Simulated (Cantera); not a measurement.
A closed system holds: 1 mol Cu2O, 4.2 mol CH4, 4 mol H2, held at 16.0 mbar.

These are equilibrium values from Cantera (NASA tables, ideal gas, pure condensed phases), not measurements of a reactor. Candidate condensed phases: C, C6H6, C7H8, C8H18, Cu, CuO, Cu(OH)2, Cu2O, H2O; 113 gas species. Equilibrium is a limit: real reactors are often held back by kinetics, nucleation or transport. All values below are at 1625 °C.

Base state: H2 0.828, Cu 0.0989, CO 0.0670, H 0.00562, C2H2 (acetylene) 0.000311, Cu2 0.000283 (mole fractions); condensed: C(graphite) + Cu(l).

Question: What changes in the equilibrium state with this change: 1.5 mol NH3 added?

Answer: 
```json
[
 {"species": "H2", "before": "0.828", "after": "0.798"},
 {"species": "Cu", "before": "0.0989", "after": "0.0989"},
 {"species": "CO", "before": "0.0670", "after": "0.0548"},
 {"species": "N2", "before": "0", "after": "0.0402"},
 {"species": "HCN", "before": "0", "after": "0.00173"},
 {"species": "HNC", "before": "0", "after": "8.08e-5"},
 {"species": "C2H2 (acetylene)", "before": "0.000311", "after": "0.000300"},
 {"species": "H", "before": "0.00562", "after": "0.00552"},
 {"species": "Cu2", "before": "0.000283", "after": "0.000283"},
 {"species": "C(graphite), mol", "before": "3.19", "after": "3.16"},
 {"species": "Cu(l), mol", "before": "0.516", "after": "0.183"}
]
```
